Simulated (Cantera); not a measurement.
What does this Cantera script print?

```python
import numpy as np
import cantera as ct

gas_names = [...]  # 136 gases of nasa_gas.yaml made of C, H, N, O
cond_names = """
    C(gr) C6H6(L) C7H8(L) C8H18(L),n-octa H2O(s) H2O(L)
""".split()


# ... load() reads the species with a 1 bar reference pressure and builds the phases ...
atoms = {
    'CH3OH': {'C': 1, 'H': 4, 'O': 1},
    'NH3': {'N': 1, 'H': 3},
}
top_T = {'C(gr)': 4500}  # K; cautious upper limits of use, not melting points


# ... equilibrate(T, P, feed) seeds the gas with the atoms and calls Mixture.equilibrate('TP', solver="vcs", rtol=1e-11, max_steps=5000) ...
results = []
feed = {'CH3OH': 1, 'NH3': 0.91}  # mol
P = 133.322  # Pa
for T in [2125, 2225, 2325, 2425, 2525, 2625, 2725, 2825]:
    mix = equilibrate(T, P, feed)
    results.append((T, P, feed, dict(zip(mix.species_names, mix.species_moles))))

top = {s: max(r[3][s] / sum(r[3][g] for g in gas_names) for r in results) for s in gas_names}
cols = sorted((s for s in top if top[s] > 1e-05), key=lambda s: -top[s])[:6]
seen = [c for c in cond_names if any(r[3].get(c, 0) > 1e-12 for r in results)]
print("log10 of partial pressures in bar; condensed amounts in mol")
print(f"{'T/K':>10s}" + "".join(f"{s[:9]:>10s}" for s in cols + seen))
for T, P, feed, n in results:
    ng = sum(n[g] for g in gas_names)
    print(f"{T:10.4g}" + "".join(f"{np.log10(max(n[s] / ng * P / 1e5, 1e-99)):10.3f}" for s in cols)
          + "".join(f"{n.get(c, 0):10.4g}" for c in seen))
```

Output:

```
log10 of partial pressures in bar; condensed amounts in mol
       T/K         H        H2        CO        N2         N
      2125    -3.977    -3.075    -3.576    -3.918   -10.266
      2225    -3.743    -3.109    -3.589    -3.931    -9.741
      2325    -3.540    -3.164    -3.608    -3.950    -9.266
      2425    -3.370    -3.245    -3.634    -3.976    -8.833
      2525    -3.233    -3.362    -3.666    -4.008    -8.438
      2625    -3.131    -3.518    -3.699    -4.041    -8.076
      2725    -3.061    -3.713    -3.729    -4.071    -7.739
      2825    -3.018    -3.937    -3.752    -4.094    -7.423
```

Method: chemical equilibrium by Gibbs-energy minimisation in Cantera with the NASA 1993 tables (ideal gas, pure condensed phases).
